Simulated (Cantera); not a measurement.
Source: NASA polynomial tables (part measured, part estimated), evaluated in Cantera. Values are per mole of reaction as written; species without (g) are pure solids or liquids, kept so even where they would boil at 1 bar.

2 Cu + O2(g) = 2 CuO

```json
[
 {"T (K)": "300", "ΔH° (kJ)": "-312.1", "ΔS° (J/K)": "-186.2", "ΔG° (kJ)": "-256.3", "log10 K": "44.62"},
 {"T (K)": "500", "ΔH° (kJ)": "-309.7", "ΔS° (J/K)": "-180.3", "ΔG° (kJ)": "-219.6", "log10 K": "22.94"},
 {"T (K)": "600", "ΔH° (kJ)": "-308.1", "ΔS° (J/K)": "-177.3", "ΔG° (kJ)": "-201.7", "log10 K": "17.56"},
 {"T (K)": "700", "ΔH° (kJ)": "-306.3", "ΔS° (J/K)": "-174.6", "ΔG° (kJ)": "-184.1", "log10 K": "13.74"},
 {"T (K)": "800", "ΔH° (kJ)": "-304.6", "ΔS° (J/K)": "-172.2", "ΔG° (kJ)": "-166.8", "log10 K": "10.89"},
 {"T (K)": "900", "ΔH° (kJ)": "-302.7", "ΔS° (J/K)": "-170.1", "ΔG° (kJ)": "-149.7", "log10 K": "8.69"},
 {"T (K)": "1000", "ΔH° (kJ)": "(withheld)", "ΔS° (J/K)": "(withheld)", "ΔG° (kJ)": "(withheld)", "log10 K": "(withheld)"},
 {"T (K)": "1100", "ΔH° (kJ)": "-299.1", "ΔS° (J/K)": "-166.4", "ΔG° (kJ)": "-116.0", "log10 K": "5.51"},
 {"T (K)": "1200", "ΔH° (kJ)": "(withheld)", "ΔS° (J/K)": "(withheld)", "ΔG° (kJ)": "(withheld)", "log10 K": "(withheld)"},
 {"T (K)": "1300", "ΔH° (kJ)": "-295.7", "ΔS° (J/K)": "-163.6", "ΔG° (kJ)": "-83.0", "log10 K": "3.34"}
]
```

**Question.** Some entries are withheld; supply them.

**Answer.** 
- 1000, ΔH° (kJ): -300.9
- 1000, ΔS° (J/K): -168.2
- 1000, ΔG° (kJ): -132.8
- 1000, log10 K: 6.93
- 1200, ΔH° (kJ): -297.3
- 1200, ΔS° (J/K): -164.9
- 1200, ΔG° (kJ): -99.5
- 1200, log10 K: 4.33
